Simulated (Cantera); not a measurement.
# SiO2 + C + H2 (carbothermic reduction)

A closed system holds: 1 mol SiO2, a varied amount of C, 0.69 mol H2, equilibrated at 18.0 Pa.

Method: chemical equilibrium by Gibbs-energy minimisation in Cantera with the NASA 1993 tables (ideal gas, pure condensed phases). Candidate condensed phases: C, C6H6, C7H8, C8H18, H2O, Si, SiC, SiO2; 123 gas species. Mutual solubility and eutectic melting of coexisting phases are not modelled. The tables hold silica as quartz up to 1696 K and as liquid above; real silica turns to tridymite and cristobalite and melts near 1996 K. Equilibrium is a limit: real reactors are often held back by kinetics, nucleation or transport.

Problem. Map the stable condensed phases over T = 1125, 1225, 1325, 1425, 1525, 1625, 1725, 1825, 1925, 2025, 2125, 2225, 2325 °C and n(C) in mol = 0.95, 1.2, 1.6, 2.1, 2.8, 3.6, 4.8.

Solution. 
```
T in °C \ n(C) in mol
         0.95  1.2  1.6  2.1  2.8  3.6  4.8
   2325     A    A    A    A    B    B    B
   2225     A    A    A    A    B    B    B
   2125     A    A    A    A    B    B    B
   2025     A    A    A    A    B    B    B
   1925     A    A    A    A    B    B    B
   1825     A    A    A    C    D    D    D
   1725     A    A    C    C    C    D    D
   1625     A    C    C    C    C    D    D
   1525     E    C    C    C    C    D    D
   1425     E    C    C    C    C    D    D
   1325     E    C    C    C    C    D    D
   1225     E    C    C    C    C    D    D
   1125     F    F    F    F    C    D    D
```
A: gas only; B: C; C: SiC; D: C + SiC; E: SiO2; F: SiC + SiO2.
